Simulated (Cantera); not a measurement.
Source: NASA polynomial tables (part measured, part estimated), evaluated in Cantera. Values are per mole of reaction as written; species without (g) are pure solids or liquids, kept so even where they would boil at 1 bar.

4 TiCl2 + 2 CH2Cl2(g) → H2(g) + C2H2(g) + 4 TiCl3

```tsv
T (K)	ΔH° (kJ)	ΔS° (J/K)	ΔG° (kJ)	log10 K
548	-391.2	37.9	-412.0	39.27
598	(withheld)	(withheld)	(withheld)	(withheld)
648	-387.5	44.1	-416.1	33.54
698	-386.0	46.4	-418.4	31.31
748	-384.7	48.2	-420.7	29.38
798	-383.6	49.6	-423.2	27.70
848	-382.6	50.8	-425.7	26.22
898	-381.8	51.7	-428.2	24.91
948	-381.2	52.4	-430.8	23.74
998	(withheld)	(withheld)	(withheld)	(withheld)
```

Task: Fill in the missing entries.

Result: 
- 598, ΔH° (kJ): -389.2
- 598, ΔS° (J/K): 41.4
- 598, ΔG° (kJ): -413.9
- 598, log10 K: 36.16
- 998, ΔH° (kJ): -380.7
- 998, ΔS° (J/K): 52.9
- 998, ΔG° (kJ): -433.5
- 998, log10 K: 22.69
